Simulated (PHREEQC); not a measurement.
Make-up at 20 °C: 0.049 mol/kgw H2SO4, 0.00079 mol/kgw MnSO4 and 0.19 mol/kgw MgSO4. Closed to the air; pH follows from the charge balance.

All values are PHREEQC results (ion-association model, wateq4f.dat), not measurements.

```
quantity                     before   after
---------------------------  ------  ------
pH                             1.57    1.74
ionic strength (mol/kgw)      0.396   0.282
MgSO4 (mol/kgw)              0.0967   0.119
Mg+2 (mol/kgw)               0.0933  0.0706
SO4-2 (mol/kgw)              0.0798  0.0457
SI of Epsomite (MgSO4:7H2O)   -1.13   -1.78
SI of Brucite (Mg(OH)2)      -15.60  -12.71
```

Q: What was changed between the two runs?
(A) H2SO4 from 0.049 to 0.0245 mol/kgw
(B) temperature from 20 to 65 °C
(C) MnSO4 from 0.00079 to 0.00158 mol/kgw
(D) MnSO4 replaced by K2SO4 at the same molality

A: B, temperature from 20 to 65 °C

Precipitation was switched off in this run. Away from 25 °C the constants follow the database's enthalpies or fits; those with neither stay at their 25 °C values.
